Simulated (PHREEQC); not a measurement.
**Sulfide liquor**

Consider water at 25 °C with 0.00069 mol H2S, 0.0025 mol NaCl and 3.2e-05 mol NiCl2 per kg of water. Closed to the air; pH follows from the charge balance.

Model: ion-association model, wateq4f.dat, run in PHREEQC.

Give the saturation index SI = log(IAP/K) of Millerite (NiS), Ni(OH)2 (Ni(OH)2), before anything precipitates. Which could form?

Millerite +3.45; Ni(OH)2 -5.29. Supersaturated: Millerite. (pH 5.05.)

A positive SI says that a solid can form, not how fast.
